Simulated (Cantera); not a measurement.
A Cantera script and what it prints.

```python
import numpy as np
import cantera as ct

gas_names = """
    N NO2 N2O
""".split()
cond_names = """
    Nb2O5(s) Nb2O5(L) NbO2(I) NbO2(II) NbO2(III) NbO2(L) NbO(s) NbO(L)
""".split()


def load(file, names, dense=False):
    # The tables refer to 1 bar. Condensed volumes are neglected.
    table = {s.name: s for s in ct.Species.list_from_file(file)}
    out = []
    for n in names:
        d = dict(table[n].input_data)
        d["thermo"] = dict(d["thermo"], **{"reference-pressure": 1e5})
        if dense:
            d["equation-of-state"] = {"model": "constant-volume", "density": "1e6 g/cm^3"}
        out.append(ct.Species.from_dict(d))
    return out


species = {s.name: s for s in load("nasa_gas.yaml", gas_names) + load("nasa_condensed.yaml", cond_names)}
# Each term lists the table entries of one substance; the one whose range holds T is used.
reactions = {
    '2 Nb2O5 + N(g) = 4 NbO2 + NO2(g)':
        [(-2, ['Nb2O5(s)', 'Nb2O5(L)']), (-1, ['N']), (4, ['NbO2(I)', 'NbO2(II)', 'NbO2(III)', 'NbO2(L)']), (1, ['NO2'])],
    '3 NbO + 2 NO2(g) = 3 NbO2 + N2O(g)':
        [(-3, ['NbO(s)', 'NbO(L)']), (-2, ['NO2']), (3, ['NbO2(I)', 'NbO2(II)', 'NbO2(III)', 'NbO2(L)']), (1, ['N2O'])],
}


def pick(names, T):
    return next(species[n] for n in names if species[n].thermo.min_temp <= T <= species[n].thermo.max_temp)


results = []
for label, terms in reactions.items():
    print(label)
    print("     T/K   dH/kJ  dS/(J/K)   dG/kJ   log10 K")
    for T in [1773, 1973, 2173, 2373, 2573, 2773]:
        used = [(nu, pick(names, T)) for nu, names in terms]
        dH = sum(nu * s.thermo.h(T) for nu, s in used) / 1e6
        dS = sum(nu * s.thermo.s(T) for nu, s in used) / 1e3
        dG = dH - T * dS / 1e3
        logK = -dG * 1e6 / (ct.gas_constant * T * np.log(10))
        results.append((label, T, dH, dS, dG, logK, [s.name for _, s in used]))
        print(f"{T:8g} {dH:8.1f} {dS:8.1f} {dG:8.1f} {logK:8.2f}")
```

Result:

```
2 Nb2O5 + N(g) = 4 NbO2 + NO2(g)
     T/K   dH/kJ  dS/(J/K)   dG/kJ   log10 K
    1773    205.1     46.1    123.4    -3.63
    1973    -25.0    -82.2    137.2    -3.63
    2173    -48.0    -93.3    154.8    -3.72
    2373    306.2     69.8    140.6    -3.09
    2573    292.4     64.2    127.2    -2.58
    2773    278.7     59.1    114.8    -2.16
3 NbO + 2 NO2(g) = 3 NbO2 + N2O(g)
     T/K   dH/kJ  dS/(J/K)   dG/kJ   log10 K
    1773  -1049.7   -166.3   -754.9    22.24
    1973  -1046.5   -164.6   -721.8    19.11
    2173  -1044.6   -163.6   -689.0    16.56
    2373  -1016.9   -149.2   -662.9    14.59
    2573  -1009.5   -146.2   -633.3    12.86
    2773  -1002.2   -143.5   -604.4    11.38
```

Cantera with NASA thermochemical tables; ideal gases at 1 bar, condensed phases pure. NbO: taken at fixed stoichiometry. Condensed species are held in their standard states even where they would react or evaporate.
